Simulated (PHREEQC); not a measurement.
Ca(OH)2 is added in steps, without added water, to 1 kg of water holding 0.0041 mol/kgw HF, 0.00031 mol/kgw KF and 0.00035 mol/kgw (NH4)2SiF6, at 25 °C. Oxygen alone is held at its pressure in air (log pO2 = -0.68). No CO2 enters from the air. Solids allowed: Fluorite, SiO2(a). Others were left out.

Base run: PHREEQC, ion-association model, phreeqc.dat. Each further column changes one thing. The table gives H4SiO4 (mol/kgw).

```tsv
Ca(OH)2 added (mol)	base	diluted 10-fold with water	0.00027 mol/kgw H3PO4 added	HF left out	no solid may form
0	6.40e-6	3.50e-5	___	0.000295	6.40e-6
0.0006625	3.60e-5	___	3.43e-5	0.000350	9.38e-6
0.001325	0.000137	1.16e-6	0.000130	6.43e-5	___
0.001988	0.000281	7.05e-7	0.000269	1.49e-5	0.000156
0.00265	0.000350	5.05e-7	0.000349	8.18e-6	0.000347
0.003312	8.45e-5	3.92e-7	___	5.62e-6	8.42e-5
0.003975	1.61e-5	3.20e-7	3.82e-5	4.26e-6	1.65e-5
0.004638	8.55e-6	2.70e-7	1.26e-5	3.43e-6	8.77e-6
0.0053	5.79e-6	2.33e-7	7.42e-6	2.86e-6	5.93e-6
```

Task: Some entries are withheld; supply them.

Result: 
- 0, 0.00027 mol/kgw H3PO4 added: 6.31e-6
- 0.0006625, diluted 10-fold with water: 3.23e-6
- 0.001325, no solid may form: 3.23e-5
- 0.003312, 0.00027 mol/kgw H3PO4 added: 0.000317

SiF6-2 is the database's only silicon fluoride. In at least one series the solution becomes supersaturated in solids that the run did not let form, among them Fluorite. Solids allowed in the column '0.00027 mol/kgw H3PO4 added': Hydroxyapatite, Fluorite, SiO2(a).
